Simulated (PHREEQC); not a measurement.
Part of a PHREEQC output (ion-association model, phreeqc.dat) (species under 1e-09 mol/kgw left out):

```
Initial solution 1.

-----------------------------Solution composition------------------------------

	Elements           Molality       Moles

	B                 1.500e-02   1.500e-02
	Cl                3.000e-01   3.000e-01
	K                 2.800e-02   2.800e-02
	Na                3.000e-01   3.000e-01
	P                 1.400e-02   1.400e-02

----------------------------Description of solution----------------------------

                                       pH  =   7.859      Charge balance
                                       pe  =   4.000
    Specific Conductance (µS/cm,  25°C)  = 30428
                        Density (g/cm³)  =   1.01144
                               Volume (L)  =   1.00936
                        Activity of water  =   0.989
                 Ionic strength (mol/kgw)  =   3.375e-01
                       Mass of water (kg)  =   1.000e+00
                 Total alkalinity (eq/kg)  =   1.400e-02
                       Temperature (°C)  =  25.00
                  Electrical balance (eq)  =   5.512e-11
 Percent error, 100*(Cat-|An|)/(Cat+|An|)  =   0.00
                               Iterations  =   8
                                  Total H  = 1.110714e+02
                                  Total O  = 5.560722e+01

----------------------------Distribution of species----------------------------

                                               Log       Log       Log    mole V
   Species          Molality    Activity  Molality  Activity     Gamma  cm³/mol

   OH-             1.090e-06   7.240e-07    -5.963    -6.140    -0.178     -3.22
   H+              1.777e-08   1.382e-08    -7.750    -7.859    -0.109      0.00
   H2O             5.551e+01   9.889e-01     1.744    -0.005     0.000     18.07
B             1.500e-02
   H3BO3           1.413e-02   1.527e-02    -1.850    -1.816     0.034     39.23
   H2BO3-          8.691e-04   6.357e-04    -3.061    -3.197    -0.136     (0)
Cl            3.000e-01
   Cl-             3.000e-01   2.031e-01    -0.523    -0.692    -0.169     18.58
K             2.800e-02
   K+              2.786e-02   1.872e-02    -1.555    -1.728    -0.173      9.45
   KHPO4-          1.431e-04   1.023e-04    -3.844    -3.990    -0.146     39.01
Na            3.000e-01
   Na+             2.983e-01   2.167e-01    -0.525    -0.664    -0.139     -0.77
   NaHPO4-         1.657e-03   1.184e-03    -2.781    -2.927    -0.146     57.62
P             1.400e-02
   HPO4-2          1.132e-02   2.802e-03    -1.946    -2.553    -0.607      8.78
   NaHPO4-         1.657e-03   1.184e-03    -2.781    -2.927    -0.146     57.62
   H2PO4-          8.731e-04   6.239e-04    -3.059    -3.205    -0.146     34.11
   KHPO4-          1.431e-04   1.023e-04    -3.844    -3.990    -0.146     39.01
   PO4-3           2.973e-06   9.138e-08    -5.527    -7.039    -1.512    -18.91
   H3PO4           1.175e-09   1.270e-09    -8.930    -8.896     0.034     47.41

------------------------------Saturation indices-------------------------------

  Phase               SI** log IAP   log K(298 K,   1 atm)

  H2(g)           -23.77    -26.87   -3.10  H2
  H2O(g)           -1.51     -0.00    1.50  H2O
  Halite           -2.93     -1.36    1.57  NaCl
  O2(g)           -35.76    -38.65   -2.89  O2
  Sylvite          -3.32     -2.42    0.90  KCl

**For a gas, SI = log10(fugacity). Fugacity = pressure * phi / 1 atm.
  For ideal gases, phi = 1.
```

Task: What share of the P does its main species hold, and what mean charge does dissolved P carry?

Result: HPO4-2 holds 81 % of the P; over all its species the charge per P is -1.81.

No solid was allowed to form. Complexes and solids missing from the database can't appear. Rows of some solids may be left out of the saturation table. The pe isn't typed and stays at its default of 4, so the indices of metals, sulfur and redox gases mean little.
